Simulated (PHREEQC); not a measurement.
Part of a PHREEQC output (ion-association model, phreeqc.dat) (species under 1e-09 mol/kgw left out):

```
Initial solution 1.

-----------------------------Solution composition------------------------------

	Elements           Molality       Moles

	Cl                3.600e-02   3.600e-02
	Na                4.520e-02   4.520e-02
	P                 1.500e-03   1.500e-03

----------------------------Description of solution----------------------------

                                       pH  =  11.337      Charge balance
                                       pe  =   4.000
    Specific Conductance (µS/cm,  35°C)  = 6799
                        Density (g/cm³)  =   0.99811
                               Volume (L)  =   1.00445
                        Activity of water  =   0.998
                 Ionic strength (mol/kgw)  =   4.739e-02
                       Mass of water (kg)  =   1.000e+00
                 Total alkalinity (eq/kg)  =   7.700e-03
                       Temperature (°C)  =  35.00
                           Pressure (atm)  = 50.00
                  Electrical balance (eq)  =  -1.258e-10
 Percent error, 100*(Cat-|An|)/(Cat+|An|)  =  -0.00
                               Iterations  =  11
                                  Total H  = 1.110194e+02
                                  Total O  = 5.551803e+01

----------------------------Distribution of species----------------------------

                                               Log       Log       Log    mole V
   Species          Molality    Activity  Molality  Activity     Gamma  cm³/mol

   OH-             5.814e-03   4.725e-03    -2.235    -2.326    -0.090     -3.54
   H2O             5.551e+01   9.985e-01     1.744    -0.001     0.000     18.09
Cl            3.600e-02
   Cl-             3.600e-02   2.936e-02    -1.444    -1.532    -0.089     18.46
Na            4.520e-02
   Na+             4.516e-02   3.728e-02    -1.345    -1.429    -0.083     -0.61
   NaHPO4-         4.130e-05   3.425e-05    -4.384    -4.465    -0.081     37.04
P             1.500e-03
   HPO4-2          1.073e-03   4.999e-04    -2.969    -3.301    -0.332      7.25
   PO4-3           3.856e-04   6.280e-05    -3.414    -4.202    -0.788    -22.02
   NaHPO4-         4.130e-05   3.425e-05    -4.384    -4.465    -0.081     37.04
   H2PO4-          4.029e-08   3.342e-08    -7.395    -7.476    -0.081     33.13

------------------------------Saturation indices-------------------------------

  Phase               SI** log IAP   log K(308 K,  50 atm)

  H2(g)           -30.74    -33.89   -3.14  H2
  H2O(g)           -1.24     -0.00    1.24  H2O
  Halite           -4.55     -2.96    1.59  NaCl
  O2(g)           -18.54    -21.52   -2.98  O2

**For a gas, SI = log10(fugacity). Fugacity = pressure * phi / 1 atm.
  For ideal gases, phi = 1.
```

**Question.** What share of the P does its main species hold, and what mean charge does dissolved P carry?

**Answer.** HPO4-2 holds 72 % of the P; over all its species the charge per P is -2.23.

Precipitation was switched off in this run. Complexes and solids missing from the database can't appear. Under pressure, the constants of complexes without a molar volume in the database are unreliable. Rows of some solids may be left out of the saturation table. The pe isn't typed and stays at its default of 4, so the indices of metals, sulfur and redox gases mean little. Solids whose constants lack an enthalpy keep their 25 °C log K in the table. Solids without a molar volume get a wrong pressure term in the table.
